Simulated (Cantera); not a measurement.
## Reactions in the system C-Cu-O

Source: NASA polynomial tables (part measured, part estimated), evaluated in Cantera. Values are per mole of reaction as written; species without (g) are pure solids or liquids, kept so even where they would boil at 1 bar.

2 Cu2O + CO2(g) → C + 4 CuO

```csv
T (K),ΔH° (kJ),ΔS° (J/K),ΔG° (kJ),log10 K
548,116.3,-209.1,230.8,-22.00
748,121.5,-200.9,271.8,-18.98
948,126.8,-194.6,311.3,-17.15
1148,131.9,-189.8,349.7,-15.91
1348,136.0,-186.4,387.3,-15.01
```

2 Cu2O + O2(g) → 4 CuO

```tsv
T (K)	ΔH° (kJ)	ΔS° (J/K)	ΔG° (kJ)	log10 K
548	-277.5	-206.7	-164.2	15.65
748	-272.5	-199.0	-123.7	8.64
948	-267.7	-193.3	-84.5	4.65
1148	-263.1	-188.8	-46.3	2.11
1348	-259.3	-185.8	-8.9	0.34
```
